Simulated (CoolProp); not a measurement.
A single-stage vapour-compression cycle with 1-butene: evaporating at 268.15 K (dew point), condensing at 310.15 K (bubble point), superheat 8 K, subcooling 0 K, compressor efficiency 0.85, no pressure losses. Each further row changes one setting.

The numbers come from the reference Helmholtz-energy equation of state, Lemmon 2005 in CoolProp. It is a short technical equation, of lower accuracy than the large ones.

| case | cooling COP | pressure ratio | discharge temperature (K) | refrigerating effect (kJ/kg) | volumetric capacity (kJ/m³) |
|---|---|---|---|---|---|
| as stated | 4.61 | 3.95 | 325.8 | 307 | 833 |
| evaporating temperature 273.15 K | 5.43 | 3.27 | 324.3 | 314 | ___ |
| condensing temperature 305.15 K | 5.35 | 3.43 | 320.5 | 319 | 865 |
| subcooling 5 K | 4.78 | 3.95 | 325.8 | 319 | 865 |
| superheat 18 K | 4.64 | 3.95 | 335.9 | ___ | 840 |
| compressor efficiency 0.75 | 4.06 | 3.95 | ___ | 307 | 833 |

What belongs in the gaps?


- evaporating temperature 273.15 K, volumetric capacity (kJ/m³): 1010
- superheat 18 K, refrigerating effect (kJ/kg): 323
- compressor efficiency 0.75, discharge temperature (K): 330.8
